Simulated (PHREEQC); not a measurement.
Solution (5 °C): 1.3 mmol/kgw NaHS, 39 mmol/kgw HCl and 0.29 mmol/kgw NiCl2. Closed to the air; pH follows from the charge balance.

All values are PHREEQC results (ion-association model, wateq4f.dat), not measurements.

Each row changes one thing in this solution. No solid was allowed to form.

```tsv
case	pH	Ni+2 (mol/kgw)	NiCl+ (mol/kgw)	NiCl2 (mol/kgw)	SI of Halite (NaCl)
as made	1.49	0.000275	1.34e-5	1.33e-6	-5.98
diluted 10-fold with water	2.45	2.88e-5	2.19e-7	2.76e-9	-7.88
NaHS replaced by NaAsO2 at the same molality	1.49	0.000275	1.34e-5	1.33e-6	-5.98
0.0016 mol/kgw CO2 added	1.49	0.000275	1.34e-5	1.33e-6	-5.98
NaHS from 0.0013 to 0.0065 mol/kgw	1.55	0.000275	1.34e-5	1.33e-6	-5.28
NiCl2 from 0.00029 to 0.000145 mol/kgw	1.49	0.000138	6.69e-6	6.61e-7	-5.98
```

Away from 25 °C the constants follow the database's enthalpies or fits; those with neither stay at their 25 °C values. The polysulfide entries of wateq4f.dat were taken out for this run.
